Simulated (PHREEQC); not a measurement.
PHREEQC input (ion-association model, phreeqc.dat):

```
SOLUTION 1
  temp 30
  units mol/kgw
  pH 7 charge
  F 0.274
  Si 0.043
  N(-3) 0.086
END
```

Output:

```
Initial solution 1.

-----------------------------Solution composition------------------------------

	Elements           Molality       Moles

	F                 2.740e-01   2.740e-01
	N(-3)             8.600e-02   8.600e-02
	Si                4.300e-02   4.300e-02

----------------------------Description of solution----------------------------

                                       pH  =   2.527      Charge balance
                                       pe  =   4.000
    Specific Conductance (µS/cm,  30°C)  = 7155
                        Density (g/cm³)  =   0.99998
                               Volume (L)  =   1.00800
                        Activity of water  =   0.997
                 Ionic strength (mol/kgw)  =   1.327e-01
                       Mass of water (kg)  =   1.000e+00
                 Total alkalinity (eq/kg)  =  -1.880e-01
                       Temperature (°C)  =  30.00
                  Electrical balance (eq)  =  -1.064e-10
 Percent error, 100*(Cat-|An|)/(Cat+|An|)  =  -0.00
                               Iterations  =  10
                                  Total H  = 1.113724e+02
                                  Total O  = 5.550622e+01

----------------------------Distribution of species----------------------------

                                               Log       Log       Log    mole V
   Species          Molality    Activity  Molality  Activity     Gamma  cm³/mol

   H+              3.655e-03   2.970e-03    -2.437    -2.527    -0.090      0.00
   OH-             6.681e-12   4.930e-12   -11.175   -11.307    -0.132     -3.48
   H2O             5.551e+01   9.975e-01     1.744    -0.001     0.000     18.09
F             2.740e-01
   SiF6-2          4.300e-02   1.462e-02    -1.367    -1.835    -0.469     44.14
   HF              1.218e-02   1.256e-02    -1.914    -1.901     0.013     12.71
   F-              3.488e-03   2.574e-03    -2.457    -2.589    -0.132     -0.96
   HF2-            1.682e-04   1.285e-04    -3.774    -3.891    -0.117     22.59
H(0)          1.154e-16
   H2              5.768e-17   5.947e-17   -16.239   -16.226     0.013     28.60
N(-3)         8.600e-02
   NH4+            8.600e-02   6.171e-02    -1.066    -1.210    -0.144     18.34
   NH3             1.625e-08   1.675e-08    -7.789    -7.776     0.013     24.59
O(0)          0.000e+00
   O2              0.000e+00   0.000e+00   -58.357   -58.344     0.013     30.77
Si            4.300e-02
   SiF6-2          4.300e-02   1.462e-02    -1.367    -1.835    -0.469     44.14
   H4SiO4          6.443e-07   6.643e-07    -6.191    -6.178     0.013     51.69
   H3SiO4-         5.224e-14   3.902e-14   -13.282   -13.409    -0.127     28.40
   H2SiO4-2        3.495e-24   1.226e-24   -23.457   -23.912    -0.455     (0)

------------------------------Saturation indices-------------------------------

  Phase               SI** log IAP   log K(303 K,   1 atm)

  Chalcedony       -2.68     -6.18   -3.49  SiO2
  H2(g)           -13.11    -16.23   -3.11  H2
  H2O(g)           -1.38     -0.00    1.38  H2O
  NH3(g)           -9.47     -7.78    1.69  NH3
  O2(g)           -55.42    -58.34   -2.93  O2
  Quartz           -2.27     -6.18   -3.91  SiO2
  SiO2(a)          -3.50     -6.18   -2.67  SiO2

**For a gas, SI = log10(fugacity). Fugacity = pressure * phi / 1 atm.
  For ideal gases, phi = 1.
```

Precipitation was switched off in this run. Complexes and solids missing from the database can't appear. SiF6-2 is the database's only silicon fluoride. Rows of some solids may be left out of the saturation table. The pe isn't typed and stays at its default of 4, so the indices of metals, sulfur and redox gases mean little. The printed conductance leaves out ions that have no diffusion coefficient in the database.
